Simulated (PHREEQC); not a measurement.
PHREEQC input (ion-association model, phreeqc.dat):

```
SOLUTION 1
  temp 88
  units mol/kgw
  pH 7 charge
  F 0.026
  K 0.013
  P 0.101
END
```

Output (species under 1e-08 mol/kgw left out):

```
Initial solution 1.

-----------------------------Solution composition------------------------------

	Elements           Molality       Moles

	F                 2.600e-02   2.600e-02
	K                 1.300e-02   1.300e-02
	P                 1.010e-01   1.010e-01

----------------------------Description of solution----------------------------

                                       pH  =   1.914      Charge balance
                                       pe  =   4.000
    Specific Conductance (µS/cm,  88°C)  = 16561
                        Density (g/cm³)  =   0.97251
                               Volume (L)  =   1.03949
                        Activity of water  =   0.997
                 Ionic strength (mol/kgw)  =   2.712e-02
                       Mass of water (kg)  =   1.000e+00
                 Total alkalinity (eq/kg)  =  -1.140e-01
                       Temperature (°C)  =  88.00
                  Electrical balance (eq)  =   3.125e-12
 Percent error, 100*(Cat-|An|)/(Cat+|An|)  =   0.00
                               Iterations  =  11
                                  Total H  = 1.113284e+02
                                  Total O  = 5.591022e+01

----------------------------Distribution of species----------------------------

                                               Log       Log       Log    mole V
   Species          Molality    Activity  Molality  Activity     Gamma  cm³/mol

   H+              1.412e-02   1.219e-02    -1.850    -1.914    -0.064      0.00
   H2O             5.551e+01   9.974e-01     1.744    -0.001     0.000     18.64
F             2.600e-02
   HF              2.542e-02   2.558e-02    -1.595    -1.592     0.003     14.00
   F-              4.791e-04   3.983e-04    -3.320    -3.400    -0.080     -2.93
   HF2-            5.080e-05   4.248e-05    -4.294    -4.372    -0.078     22.25
K             1.300e-02
   K+              1.300e-02   1.082e-02    -1.886    -1.966    -0.080     10.17
P             1.010e-01
   H3PO4           7.441e-02   7.488e-02    -1.128    -1.126     0.003     49.20
   H2PO4-          2.659e-02   2.244e-02    -1.575    -1.649    -0.074     31.20
   HPO4-2          3.050e-07   1.530e-07    -6.516    -6.815    -0.300      2.65

------------------------------Saturation indices-------------------------------

  Phase               SI** log IAP   log K(361 K,   1 atm)

  H2(g)           -12.08    -15.20   -3.12  H2
  H2O(g)           -0.20     -0.00    0.20  H2O
  O2(g)           -42.08    -45.19   -3.11  O2

**For a gas, SI = log10(fugacity). Fugacity = pressure * phi / 1 atm.
  For ideal gases, phi = 1.
```

No solid was allowed to form. Species that the database lacks are ignored. At this temperature some constants are extrapolated from 25 °C, and those without enthalpy data are left unchanged. Rows of some solids may be left out of the saturation table. The pe isn't typed and stays at its default of 4, so the indices of metals, sulfur and redox gases mean little. Solids whose constants lack an enthalpy keep their 25 °C log K in the table.
